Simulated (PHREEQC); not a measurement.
Part of a PHREEQC output (ion-association model, wateq4f.dat) (species under 1e-09 mol/kgw left out):

```
Initial solution 1.

-----------------------------Solution composition------------------------------

	Elements           Molality       Moles

	Cl                3.859e-03   3.859e-03
	Ni                1.900e-03   1.900e-03
	S(6)              2.800e-02   2.800e-02
	Zn                2.800e-02   2.800e-02

----------------------------Description of solution----------------------------

                                       pH  =   4.709      Charge balance
                                       pe  =   4.000
                        Activity of water  =   0.999
                 Ionic strength (mol/kgw)  =   6.494e-02
                       Mass of water (kg)  =   1.000e+00
                 Total alkalinity (eq/kg)  =  -5.900e-05
                       Temperature (°C)  =  75.00
                  Electrical balance (eq)  =  -1.328e-13
 Percent error, 100*(Cat-|An|)/(Cat+|An|)  =  -0.00
                               Iterations  =  13
                                  Total H  = 1.110125e+02
                                  Total O  = 5.561823e+01

----------------------------Distribution of species----------------------------

                                               Log       Log       Log    mole V
   Species          Molality    Activity  Molality  Activity     Gamma  cm³/mol

   H+              2.355e-05   1.954e-05    -4.628    -4.709    -0.081      0.00
   OH-             1.287e-08   9.979e-09    -7.890    -8.001    -0.111     (0)
   H2O             5.551e+01   9.992e-01     1.744    -0.000     0.000     18.48
Cl            3.859e-03
   Cl-             3.462e-03   2.690e-03    -2.461    -2.570    -0.110     (0)
   ZnCl+           3.912e-04   3.057e-04    -3.408    -3.515    -0.107     (0)
   NiCl+           3.938e-06   3.102e-06    -5.405    -5.508    -0.104     (0)
   ZnCl2           1.007e-06   1.023e-06    -5.997    -5.990     0.006     (0)
   NiCl2           2.984e-08   3.029e-08    -7.525    -7.519     0.006     (0)
   ZnOHCl          2.868e-08   2.911e-08    -7.542    -7.536     0.006     (0)
   ZnCl3-          5.106e-09   3.990e-09    -8.292    -8.399    -0.107     (0)
Ni            1.900e-03
   Ni+2            1.193e-03   4.592e-04    -2.923    -3.338    -0.415     (0)
   NiSO4           7.028e-04   7.134e-04    -3.153    -3.147     0.006     (0)
   NiCl+           3.938e-06   3.102e-06    -5.405    -5.508    -0.104     (0)
   Ni(SO4)2-2      3.796e-07   1.461e-07    -6.421    -6.835    -0.415     (0)
   NiOH+           8.352e-08   6.579e-08    -7.078    -7.182    -0.104     (0)
   NiCl2           2.984e-08   3.029e-08    -7.525    -7.519     0.006     (0)
S(6)          2.800e-02
   SO4-2           1.401e-02   5.513e-03    -1.854    -2.259    -0.405     (0)
   ZnSO4           1.131e-02   1.149e-02    -1.946    -1.940     0.006     (0)
   Zn(SO4)2-2      9.615e-04   3.701e-04    -3.017    -3.432    -0.415     (0)
   NiSO4           7.028e-04   7.134e-04    -3.153    -3.147     0.006     (0)
   HSO4-           4.728e-05   3.724e-05    -4.325    -4.429    -0.104     (0)
   Ni(SO4)2-2      3.796e-07   1.461e-07    -6.421    -6.835    -0.415     (0)
Zn            2.800e-02
   Zn+2            1.532e-02   6.391e-03    -1.815    -2.194    -0.380     (0)
   ZnSO4           1.131e-02   1.149e-02    -1.946    -1.940     0.006     (0)
   Zn(SO4)2-2      9.615e-04   3.701e-04    -3.017    -3.432    -0.415     (0)
   ZnCl+           3.912e-04   3.057e-04    -3.408    -3.515    -0.107     (0)
   ZnOH+           1.171e-05   9.224e-06    -4.931    -5.035    -0.104     (0)
   ZnCl2           1.007e-06   1.023e-06    -5.997    -5.990     0.006     (0)
   ZnOHCl          2.868e-08   2.911e-08    -7.542    -7.536     0.006     (0)
   ZnCl3-          5.106e-09   3.990e-09    -8.292    -8.399    -0.107     (0)

------------------------------Saturation indices-------------------------------

  Phase               SI** log IAP   log K(348 K,   1 atm)

  Bianchite        -2.67     -4.46   -1.78  ZnSO4:6H2O
  Bunsenite        -3.85      6.08    9.93  NiO
  Goslarite        -2.84     -4.46   -1.61  ZnSO4:7H2O
  H2(g)           -17.42    -20.75   -3.34  H2
  H2O(g)           -0.40     -0.00    0.40  H2O
  Morenosite       -3.55     -5.60   -2.05  NiSO4:7H2O
  Ni(OH)2          -7.93      6.08   14.01  Ni(OH)2
  Ni4(OH)6SO4     -19.36     12.64   32.00  Ni4(OH)6SO4
  O2(g)           -33.96    -37.06   -3.10  O2
  Retgersite       -3.67     -5.60   -1.92  NiSO4:6H2O
  Zincite(c)       -1.62      7.22    8.84  ZnO
  Zincosite        -5.44     -4.45    0.99  ZnSO4
  Zn(OH)2-a        -5.23      7.22   12.45  Zn(OH)2
  Zn(OH)2-b        -4.53      7.22   11.75  Zn(OH)2
  Zn(OH)2-c        -4.98      7.22   12.20  Zn(OH)2
  Zn(OH)2-e        -4.28      7.22   11.50  Zn(OH)2
  Zn(OH)2-g        -4.49      7.22   11.71  Zn(OH)2
  Zn2(OH)2SO4      -4.73      2.77    7.50  Zn2(OH)2SO4
  Zn2(OH)3Cl       -8.03      7.17   15.20  Zn2(OH)3Cl
  Zn3O(SO4)2      -14.18     -1.68   12.49  ZnO:2ZnSO4
  Zn4(OH)6SO4     -11.18     17.22   28.40  Zn4(OH)6SO4
  Zn5(OH)8Cl2     -16.94     21.56   38.50  Zn5(OH)8Cl2
  ZnCl2           -12.52     -7.34    5.19  ZnCl2
  ZnMetal         -32.08    -10.19   21.89  Zn
  ZnO(a)           -4.09      7.22   11.31  ZnO
  ZnSO4:H2O        -2.76     -4.45   -1.69  ZnSO4:H2O

**For a gas, SI = log10(fugacity). Fugacity = pressure * phi / 1 atm.
  For ideal gases, phi = 1.
```

Question: What share of the Zn does its main species hold, and what mean charge does dissolved Zn carry?

Answer: Zn+2 holds 55 % of the Zn; over all its species the charge per Zn is 1.04.

This is a speciation only: nothing precipitates in the calculation. Complexes and solids missing from the database can't appear. Constants without temperature data keep their 25 °C values here. Rows of some solids may be left out of the saturation table. The pe isn't typed and stays at its default of 4, so the indices of metals, sulfur and redox gases mean little. Solids whose constants lack an enthalpy keep their 25 °C log K in the table.
